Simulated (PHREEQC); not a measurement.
PHREEQC input (ion-association model, wateq4f.dat):

```
SOLUTION 1
  temp 25
  units mol/kgw
  pH 7 charge
  S(6) 0.1963
  Zn 0.0033
  Na 0.046
  Mn(2) 0.17
END
```

Output (species under 1e-10 mol/kgw left out):

```
Initial solution 1.

-----------------------------Solution composition------------------------------

	Elements           Molality       Moles

	Mn(2)             1.700e-01   1.700e-01
	Na                4.600e-02   4.600e-02
	S(6)              1.963e-01   1.963e-01
	Zn                3.300e-03   3.300e-03

----------------------------Description of solution----------------------------

                                       pH  =   6.281      Charge balance
                                       pe  =   4.000
                        Activity of water  =   0.995
                 Ionic strength (mol/kgw)  =   4.042e-01
                       Mass of water (kg)  =   1.000e+00
                 Total alkalinity (eq/kg)  =   3.451e-16
                       Temperature (°C)  =  25.00
                  Electrical balance (eq)  =   3.307e-14
 Percent error, 100*(Cat-|An|)/(Cat+|An|)  =   0.00
                               Iterations  =  15
                                  Total H  = 1.110124e+02
                                  Total O  = 5.629142e+01

----------------------------Distribution of species----------------------------

                                               Log       Log       Log    mole V
   Species          Molality    Activity  Molality  Activity     Gamma  cm³/mol

   H+              6.789e-07   5.238e-07    -6.168    -6.281    -0.113      0.00
   OH-             2.926e-08   1.901e-08    -7.534    -7.721    -0.187     (0)
   H2O             5.551e+01   9.945e-01     1.744    -0.002     0.000     18.07
Mn(2)         1.700e-01
   Mn+2            8.521e-02   2.264e-02    -1.070    -1.645    -0.576     (0)
   MnSO4           8.479e-02   9.306e-02    -1.072    -1.031     0.040     (0)
   MnOH+           1.592e-06   1.105e-06    -5.798    -5.957    -0.159     (0)
Na            4.600e-02
   Na+             4.116e-02   2.939e-02    -1.385    -1.532    -0.146     (0)
   NaSO4-          4.836e-03   3.405e-03    -2.315    -2.468    -0.152     (0)
S(6)          1.963e-01
   SO4-2           1.034e-01   2.312e-02    -0.985    -1.636    -0.651     (0)
   MnSO4           8.479e-02   9.306e-02    -1.072    -1.031     0.040     (0)
   NaSO4-          4.836e-03   3.405e-03    -2.315    -2.468    -0.152     (0)
   ZnSO4           1.327e-03   1.456e-03    -2.877    -2.837     0.040     (0)
   Zn(SO4)2-2      9.610e-04   2.736e-04    -3.017    -3.563    -0.546     (0)
   HSO4-           1.730e-06   1.177e-06    -5.762    -5.929    -0.167     (0)
Zn            3.300e-03
   ZnSO4           1.327e-03   1.456e-03    -2.877    -2.837     0.040     (0)
   Zn+2            1.011e-03   2.687e-04    -2.995    -3.571    -0.576     (0)
   Zn(SO4)2-2      9.610e-04   2.736e-04    -3.017    -3.563    -0.546     (0)
   ZnOH+           7.657e-07   5.594e-07    -6.116    -6.252    -0.136     (0)
   Zn(OH)2         1.111e-08   1.219e-08    -7.954    -7.914     0.040     (0)

------------------------------Saturation indices-------------------------------

  Phase               SI** log IAP   log K(298 K,   1 atm)

  Bianchite        -3.46     -5.22   -1.76  ZnSO4:6H2O
  Birnessite      -12.13     31.47   43.60  MnO2
  Goslarite        -3.26     -5.22   -1.96  ZnSO4:7H2O
  H2(g)           -20.56    -23.71   -3.15  H2
  H2O(g)           -1.51     -0.00    1.51  H2O
  Hausmannite      -7.73     53.30   61.03  Mn3O4
  Manganite        -4.15     21.19   25.34  MnOOH
  Mirabilite       -3.61     -4.72   -1.11  Na2SO4:10H2O
  MnSO4            -5.95     -3.28    2.67  MnSO4
  Nsutite         -11.09     31.47   42.56  MnO2
  O2(g)           -42.07    -44.96   -2.89  O2
  Pyrochroite      -4.29     10.91   15.20  Mn(OH)2
  Pyrolusite       -9.91     31.47   41.38  MnO2
  Thenardite       -4.52     -4.70   -0.18  Na2SO4
  Zincite(c)       -2.15      8.99   11.14  ZnO
  Zincosite        -8.22     -5.21    3.01  ZnSO4
  Zn(OH)2-a        -3.46      8.99   12.45  Zn(OH)2
  Zn(OH)2-b        -2.76      8.99   11.75  Zn(OH)2
  Zn(OH)2-c        -3.21      8.99   12.20  Zn(OH)2
  Zn(OH)2-e        -2.51      8.99   11.50  Zn(OH)2
  Zn(OH)2-g        -2.72      8.99   11.71  Zn(OH)2
  Zn2(OH)2SO4      -3.72      3.78    7.50  Zn2(OH)2SO4
  Zn3O(SO4)2      -20.45     -1.43   19.02  ZnO:2ZnSO4
  Zn4(OH)6SO4      -6.65     21.75   28.40  Zn4(OH)6SO4
  ZnMetal         -37.33    -11.57   25.76  Zn
  ZnO(a)           -2.32      8.99   11.31  ZnO
  ZnSO4:H2O        -4.64     -5.21   -0.57  ZnSO4:H2O

**For a gas, SI = log10(fugacity). Fugacity = pressure * phi / 1 atm.
  For ideal gases, phi = 1.
```

This is a speciation only: nothing precipitates in the calculation. Rows of some solids may be left out of the saturation table. The pe isn't typed and stays at its default of 4, so the indices of metals, sulfur and redox gases mean little.
